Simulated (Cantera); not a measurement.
A closed system holds: 1 mol Si(CH3)4, 0.16 mol C2H4, 890 mol H2.

Cantera equilibrium calculation (NASA polynomials, part measured and part estimated; ideal gas, pure solids and liquids). Candidate condensed phases: C, C6H6, C7H8, C8H18, Si, SiC; 87 gas species. Kinetics and transport are ignored.

Q: What condenses at these points (T in °C, P in Pa): (1850, 270); (1900, 14000); (1650, 100); (1600, 100000); (1800, 100); (1450, 100)?

A: 
```
T (°C)  P in Pa  condensed phases  Si condensed (%)
------  -------  ----------------  ----------------
1850        270                 C               0.0
1900      14000               SiC              71.7
1650        100           C + SiC              30.9
1600     100000           C + SiC              99.8
1800        100                 C               0.0
1450        100           C + SiC              98.4
```
